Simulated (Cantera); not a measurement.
## Carbothermic reduction: SiO2 + C + H2

Feed: 1 mol SiO2, a varied amount of C, 0.46 mol H2, equilibrated at 3.90 bar.

These are equilibrium values from Cantera (NASA tables, ideal gas, pure condensed phases), not measurements of a reactor. Candidate condensed phases: C, C6H6, C7H8, C8H18, H2O, Si, SiC, SiO2; 123 gas species. Mutual solubility and eutectic melting of coexisting phases are not modelled. The tables hold silica as quartz up to 1696 K and as liquid above; real silica turns to tridymite and cristobalite and melts near 1996 K. Rates play no part.

Q: Map the stable condensed phases over T = 2023, 2073, 2123, 2173, 2223, 2273, 2323, 2373, 2423 K and n(C) in mol = 0.5, 0.57, 0.65, 0.75, 0.85, 0.97, 1.1, 1.3, 1.4, 1.6, 1.9, 2.1, 2.4.

A: 
```
T in K \ n(C) in mol
          0.5 0.57 0.65 0.75 0.85 0.97  1.1  1.3  1.4  1.6  1.9  2.1  2.4
   2423     A    A    A    A    A    A    B    B    C    C    D    D    D
   2373     A    A    A    A    A    A    B    C    C    D    D    D    D
   2323     A    A    A    A    A    A    B    D    D    D    D    D    D
   2273     A    A    A    A    A    A    D    D    D    D    D    D    D
   2223     A    A    A    A    A    A    D    D    D    D    D    D    D
   2173     E    E    E    E    E    E    E    E    E    E    D    D    D
   2123     E    E    E    E    E    E    E    E    E    E    E    E    D
   2073     E    E    E    E    E    E    E    E    E    E    E    E    E
   2023     E    E    E    E    E    E    E    E    E    E    E    E    E
```
A: SiO2; B: Si; C: Si + SiC; D: SiC; E: SiC + SiO2.
